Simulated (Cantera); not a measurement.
Input: 1 mol CCl4, 0.15 mol H2, equilibrated at 2950 K and 0.0608 Torr.

Equilibrium computed with Cantera from the NASA thermochemical tables; the gas is ideal and each condensed phase is pure. Candidate condensed phases: C, C6H6, C7H8, C8H18; 91 gas species. The tables' values for CCl are old estimates; treat these amounts as uncertain. Rates play no part.

Base state: Cl 0.808, C 0.0904, H 0.0602, C3 0.0289, C2 0.0124, HCl 0.000316, C2H 2.84e-5, C5 2.49e-5 (mole fractions); condensed: gas only.

What changes in the equilibrium state with this change: CCl4 replaced by CHF3?


```json
[
 {"species": "F", "before": "0", "after": "0.563"},
 {"species": "H", "before": "0.0602", "after": "0.200"},
 {"species": "C", "before": "0.0904", "after": "0.0917"},
 {"species": "Cl", "before": "0.808", "after": "0"},
 {"species": "HF", "before": "0", "after": "0.0884"},
 {"species": "CF", "before": "0", "after": "0.0139"},
 {"species": "C3", "before": "0.0289", "after": "0.0301"},
 {"species": "C2", "before": "0.0124", "after": "0.0127"},
 {"species": "HCl", "before": "0.000316", "after": "0"},
 {"species": "CF2", "before": "0", "after": "4.74e-5"},
 {"species": "CCl", "before": "1.03e-5", "after": "0"}
]
```

What changes in the equilibrium state with this change: CCl4 replaced by CH3F?


```csv
species,before,after
H,0.0602,0.643
F,0,0.142
C,0.0904,0.0930
Cl,0.808,0
HF,0,0.0719
C3,0.0289,0.0314
C2,0.0124,0.0131
CF,0,0.00357
HCl,0.000316,0
```
